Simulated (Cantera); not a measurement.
Cantera run, input and output.

```python
import numpy as np
import cantera as ct

gas = ct.Solution("gri30.yaml")


def delay(T, t_max=10):
    gas.TPX = T, 1000000, {'C2H4': 1, 'O2': 3, 'N2': 20.4}
    reactor = ct.IdealGasConstPressureReactor(gas, clone=False)
    net = ct.ReactorNet([reactor])
    net.rtol, net.atol = 1e-8, 1e-16
    while net.time < t_max:
        t_old, T_old = net.time, reactor.T
        net.step()
        if reactor.T > T + 400:  # ignition: a rise of 400 K
            return t_old + (T + 400 - T_old) / (reactor.T - T_old) * (net.time - t_old)
    return np.nan


taus = []
for T in [1050, 1125, 1200, 1275, 1350, 1425, 1500, 1575]:
    taus.append(delay(T))
    print(f"T0 = {T:6g} K   tau = {taus[-1]:.4e} s")
```

Result:

```
T0 =   1050 K   tau = 5.1649e-02 s
T0 =   1125 K   tau = 8.6071e-03 s
T0 =   1200 K   tau = 1.2355e-03 s
T0 =   1275 K   tau = 2.0627e-04 s
T0 =   1350 K   tau = 4.2852e-05 s
T0 =   1425 K   tau = 1.4406e-05 s
T0 =   1500 K   tau = 7.6930e-06 s
T0 =   1575 K   tau = 5.0015e-06 s
```

Detailed kinetics in Cantera: GRI-Mech 3.0 (53 species, 325 reactions). GRI-Mech 3.0 was tuned for natural gas; its chemistry of ethylene as a main component is partial and can be far from experiment.
